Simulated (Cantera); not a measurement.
Dilute partial oxidation

A perfectly stirred reactor is fed with C2H6 : O2 : N2 = 0.0097 : 0.057 : 1 (molar parts), equivalence ratio 0.60, at 1.00 bar; it is held at 1173 K, and followed from long to short residence time.

Model: GRI-Mech 3.0 (53 species, 325 reactions), integrated in Cantera. The temperature is held fixed by assumption; the heat of reaction is taken as removed at once.

| τ (s) | x C2H6 | x O2 | x CH2CO | x C2H4 | x H2O | x CO |
|---|---|---|---|---|---|---|
| 0.99 | 3.82e-6 | 0.0217 | 3.83e-6 | 9.34e-6 | 0.0271 | 0.000253 |
| 0.41 | 6.79e-6 | 0.0218 | 6.07e-6 | 1.40e-5 | 0.0270 | 0.000465 |
| 0.17 | 1.21e-5 | 0.0221 | 9.21e-6 | 2.04e-5 | 0.0270 | 0.000850 |
| 0.073 | 2.16e-5 | 0.0225 | 1.35e-5 | 2.95e-5 | 0.0268 | 0.00153 |
| 0.031 | 4.26e-5 | 0.0234 | 2.09e-5 | 4.77e-5 | 0.0265 | 0.00285 |
| 0.013 | 0.000120 | 0.0260 | 4.78e-5 | 0.000133 | 0.0254 | 0.00609 |
| 0.0054 | 0.000586 | 0.0336 | 0.000202 | 0.000880 | 0.0201 | 0.0101 |
| 0.0023 | 0.00210 | 0.0433 | 0.000418 | 0.00277 | 0.0109 | 0.00594 |
| 0.00096 | 0.00904 | 0.0534 | 3.17e-8 | 4.61e-5 | 2.33e-5 | 1.61e-7 |
| 0.00040 | 0.00909 | 0.0534 | 5.63e-10 | 5.87e-6 | 2.22e-6 | 4.78e-9 |
| 0.00017 | 0.00909 | 0.0534 | 1.20e-11 | 8.13e-7 | 2.34e-7 | 1.79e-10 |
x: mole fraction; the columns are a selection and need not sum to one.
